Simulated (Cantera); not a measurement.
A closed system holds: 1 mol Ti, 0.68 mol NH3, 58 mol H2, equilibrated at 1.33 mbar.

Method: chemical equilibrium by Gibbs-energy minimisation in Cantera with the NASA 1993 tables (ideal gas, pure condensed phases). Candidate condensed phases: Ti, TiN; 10 gas species. Equilibrium is a limit: real reactors are often held back by kinetics, nucleation or transport.

### Question
At 2223 K, list the 4 most abundant gas species with their mole fractions, and the condensed phases.

### Answer
H2 0.821, H 0.159, Ti 0.0153, N2 0.00519. Condensed: gas only.
